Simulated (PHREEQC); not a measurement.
Solution (25 °C): 0.011 mol Na2CO3, 0.00028 mol H3AsO4 and 0.002 mol NiSO4 per kg of water. Closed to the air; pH follows from the charge balance.

Equilibrium calculation in PHREEQC: ion-association model, wateq4f.dat.

Each row changes one thing in this solution. Precipitation was switched off in this run.

```tsv
case	pH	ionic strength (mol/kgw)	SO4-2 (mol/kgw)	HAsO4-2 (mol/kgw)	NiOH+ (mol/kgw)	H2AsO4- (mol/kgw)	SI of Ni4(OH)6SO4 (Ni4(OH)6SO4)	SI of Ni(OH)2 (Ni(OH)2)
as made	10.72	0.0299	0.00190	0.000221	8.90e-8	3.71e-8	-2.60	+2.66
diluted 10-fold with water	10.40	0.00297	0.000198	…	1.46e-7	1.25e-8	-3.01	+2.60
Na2CO3 left out	3.65	0.00709	0.00169	…	8.17e-10	0.000269	-24.68	-6.41
diluted 2-fold with water	10.66	0.0152	0.000968	0.000118	1.10e-7	2.57e-8	-2.51	+2.71
NiSO4 from 0.002 to 0.02 mol/kgw	7.59	…	0.0157	0.000233	1.72e-5	4.67e-5	+1.06	+1.80
```

Q: Complete the blanks.

A: 
- diluted 10-fold with water, HAsO4-2 (mol/kgw): 2.60e-5
- Na2CO3 left out, HAsO4-2 (mol/kgw): 1.09e-7
- NiSO4 from 0.002 to 0.02 mol/kgw, ionic strength (mol/kgw): 0.0550

Species that the database lacks are ignored. Some of these states are supersaturated (in Ni(OH)2, Ni4(OH)6SO4, for instance). The database has no arsenate complexes of Ni. The database's nickel carbonate constants are estimates that later reviews lower a good deal.
